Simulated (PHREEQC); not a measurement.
Part of a PHREEQC output (ion-association model, wateq4f.dat) (species under 1e-09 mol/kgw left out):

```
Initial solution 1.

-----------------------------Solution composition------------------------------

	Elements           Molality       Moles

	C(4)              1.080e-04   1.080e-04
	K                 1.500e-04   1.500e-04
	N(-3)             7.700e-02   7.700e-02

----------------------------Description of solution----------------------------

                                       pH  =  11.214      Charge balance
                                       pe  =   4.000
                        Activity of water  =   0.999
                 Ionic strength (mol/kgw)  =   1.459e-03
                       Mass of water (kg)  =   1.000e+00
                 Total alkalinity (eq/kg)  =   7.715e-02
                       Total CO2 (mol/kg)  =   1.080e-04
                       Temperature (°C)  =  20.00
                  Electrical balance (eq)  =  -2.430e-15
 Percent error, 100*(Cat-|An|)/(Cat+|An|)  =  -0.00
                               Iterations  =   9
                                  Total H  = 1.112458e+02
                                  Total O  = 5.550770e+01

----------------------------Distribution of species----------------------------

                                               Log       Log       Log    mole V
   Species          Molality    Activity  Molality  Activity     Gamma  cm³/mol

   OH-             1.159e-03   1.111e-03    -2.936    -2.954    -0.019     (0)
   H2O             5.551e+01   9.987e-01     1.744    -0.001     0.000     18.05
C(4)          1.080e-04
   CO3-2           9.575e-05   8.105e-05    -4.019    -4.091    -0.072     (0)
   HCO3-           1.225e-05   1.175e-05    -4.912    -4.930    -0.018     (0)
K             1.500e-04
   K+              1.500e-04   1.437e-04    -3.824    -3.842    -0.018     (0)
N(-3)         7.700e-02
   NH3             7.579e-02   7.579e-02    -1.120    -1.120     0.000     (0)
   NH4+            1.213e-03   1.163e-03    -2.916    -2.935    -0.018     (0)

------------------------------Saturation indices-------------------------------

  Phase               SI** log IAP   log K(293 K,   1 atm)

  CO2(g)           -8.36     -9.76   -1.41  CO2
  H2(g)           -30.43    -33.56   -3.13  H2
  H2O(g)           -1.64     -0.00    1.64  H2O
  NH3(g)           -2.99     -1.12    1.87  NH3
  O2(g)           -24.05    -26.91   -2.85  O2

**For a gas, SI = log10(fugacity). Fugacity = pressure * phi / 1 atm.
  For ideal gases, phi = 1.
```

Task: What share of the N does its main species hold, and what mean charge does dissolved N carry?

Result: NH3 holds 98 % of the N; over all its species the charge per N is 0.02.

Precipitation was switched off in this run. Species that the database lacks are ignored. Rows of some solids may be left out of the saturation table. The pe isn't typed and stays at its default of 4, so the indices of metals, sulfur and redox gases mean little.
